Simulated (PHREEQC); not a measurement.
Part of a PHREEQC output (ion-association model, phreeqc.dat) (species under 1e-09 mol/kgw left out):

```
Initial solution 1.

-----------------------------Solution composition------------------------------

	Elements           Molality       Moles

	Cl                9.556e-02   9.556e-02
	Fe(2)             2.800e-04   2.800e-04
	Na                7.400e-02   7.400e-02
	S(-2)             3.700e-02   3.700e-02

----------------------------Description of solution----------------------------

                                       pH  =   1.764      Charge balance
                                       pe  =   4.000
    Specific Conductance (µS/cm,  53°C)  = 26015
                        Density (g/cm³)  =   0.98988
                               Volume (L)  =   1.01667
                        Activity of water  =   0.996
                 Ionic strength (mol/kgw)  =   9.581e-02
                       Mass of water (kg)  =   1.000e+00
                 Total alkalinity (eq/kg)  =  -2.100e-02
                       Temperature (°C)  =  53.00
                  Electrical balance (eq)  =   3.557e-17
 Percent error, 100*(Cat-|An|)/(Cat+|An|)  =   0.00
                               Iterations  =  13
                                  Total H  = 1.111074e+02
                                  Total O  = 5.550622e+01

----------------------------Distribution of species----------------------------

                                               Log       Log       Log    mole V
   Species          Molality    Activity  Molality  Activity     Gamma  cm³/mol

   H+              2.100e-02   1.721e-02    -1.678    -1.764    -0.086      0.00
   H2O             5.551e+01   9.961e-01     1.744    -0.002     0.000     18.26
Cl            9.556e-02
   Cl-             9.555e-02   7.256e-02    -1.020    -1.139    -0.120     18.52
   FeCl+           1.339e-05   1.035e-05    -4.873    -4.985    -0.112     (0)
Fe(2)         2.800e-04
   Fe+2            2.666e-04   1.034e-04    -3.574    -3.986    -0.411    -20.16
   FeCl+           1.339e-05   1.035e-05    -4.873    -4.985    -0.112     (0)
   Fe(HS)2         2.030e-08   2.075e-08    -7.693    -7.683     0.010     (0)
Na            7.400e-02
   Na+             7.400e-02   5.753e-02    -1.131    -1.240    -0.109     -0.09
S(-2)         3.700e-02
   H2S             3.700e-02   3.782e-02    -1.432    -1.422     0.010     37.24
   HS-             6.290e-07   4.746e-07    -6.201    -6.324    -0.122     21.48
   Fe(HS)2         2.030e-08   2.075e-08    -7.693    -7.683     0.010     (0)

------------------------------Saturation indices-------------------------------

  Phase               SI** log IAP   log K(326 K,   1 atm)

  FeS(ppt)         -4.63     -8.55   -3.92  FeS
  H2(g)           -11.65    -14.79   -3.14  H2
  H2O(g)           -0.85     -0.00    0.85  H2O
  H2S(g)           -0.14     -8.09   -7.94  H2S
  Halite           -3.97     -2.38    1.59  NaCl
  Mackinawite      -3.90     -8.55   -4.65  FeS
  O2(g)           -51.50    -54.55   -3.04  O2
  Pyrite           12.66     -5.10  -17.77  FeS2
  Sulfur            5.82     10.11    4.28  S

**For a gas, SI = log10(fugacity). Fugacity = pressure * phi / 1 atm.
  For ideal gases, phi = 1.
```

### Question
What share of the Fe does its main species hold, and what mean charge does dissolved Fe carry?

### Answer
Fe+2 holds 95 % of the Fe; over all its species the charge per Fe is 1.95.

Precipitation was switched off in this run. At this temperature some constants are extrapolated from 25 °C, and those without enthalpy data are left unchanged. Rows of some solids may be left out of the saturation table. The pe isn't typed and stays at its default of 4, so the indices of metals, sulfur and redox gases mean little. Solids whose constants lack an enthalpy keep their 25 °C log K in the table.
